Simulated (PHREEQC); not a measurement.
Predominance of Ca at 40 °C: total Ca 2e-06 mol/kgw, in an inert sodium salt; pH is set by adding NaOH or an inert acid, and the ionic strength runs from 0.0010 to 0.94 mol/kgw over the map. No CO2 enters from the air. The second axis is log10 of total P in mol/kgw; Ca is present as Ca, under 0.21 atm of O2. Only these solids could form: Portlandite, Hydroxyapatite.  Each point names the form that holds most of the Ca.

All values are PHREEQC results (ion-association model, wateq4f.dat), not measurements.

```
log total P | pH from 1 to 13 in steps of 0.75
  -1.2 | 11111111442222222
 -1.53 | 11111111442222222
 -1.87 | 11111111442222222
  -2.2 | 11111111142222222
 -2.53 | 11111111111222222
 -2.87 | 11111111111222222
  -3.2 | 11111111111222223
 -3.53 | 11111111111122223
 -3.87 | 11111111111132223
  -4.2 | 11111111111133333
 -4.53 | 11111111111113333
 -4.87 | 11111111111113333
  -5.2 | 11111111111113333
```

Key: 1 = Ca+2, 2 = CaPO4-, 3 = Hydroxyapatite (solid), 4 = CaHPO4 (aq).

Phases and species missing from the database can't appear, and slow reactions may keep a real system off this map. H3PO4, which wateq4f.dat lacks, is added to it with the constant of phreeqc.dat. At this temperature some constants are extrapolated from 25 °C, and those without enthalpy data are left unchanged.
